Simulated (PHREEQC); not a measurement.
Predominance of Ca at 10 °C: total Ca 7e-06 mol/kgw, in an inert sodium salt; pH is set by adding NaOH or an inert acid, and the ionic strength runs from 0.010 to 0.51 mol/kgw over the map. No CO2 enters from the air. The second axis is log10 of total P in mol/kgw; Ca is present as Ca, under 0.21 atm of O2. Only these solids could form: Portlandite, Hydroxyapatite.  Each point names the form that holds most of the Ca.

The numbers come from PHREEQC with the ion-association model, wateq4f.dat.

```
log total P | pH from 4 to 13 in steps of 0.56
  -1.2 | AAAAADDDDCCCCCCCC
 -1.62 | AAAAAADDDCCCCCCCC
 -2.03 | AAAAAAAAACCCCCCCC
 -2.45 | AAAAAAAAABBBCCCCC
 -2.87 | AAAAAAAAABBBBBCCB
 -3.28 | AAAAAAAAAABBBBBBB
  -3.7 | AAAAAAAAAABBBBBBB
 -4.12 | AAAAAAAAAAABBBBBB
 -4.53 | AAAAAAAAAAABBBBBB
 -4.95 | AAAAAAAAAAAABBBBB
 -5.37 | AAAAAAAAAAAAABBBB
 -5.78 | AAAAAAAAAAAAAAAAB
  -6.2 | AAAAAAAAAAAAAAAAA
```

Key: A = Ca+2, B = Hydroxyapatite (solid), C = CaPO4-, D = CaHPO4 (aq).

Phases and species missing from the database can't appear, and slow reactions may keep a real system off this map. H3PO4, which wateq4f.dat lacks, is added to it with the constant of phreeqc.dat. Away from 25 °C the constants follow the database's enthalpies or fits; those with neither stay at their 25 °C values.
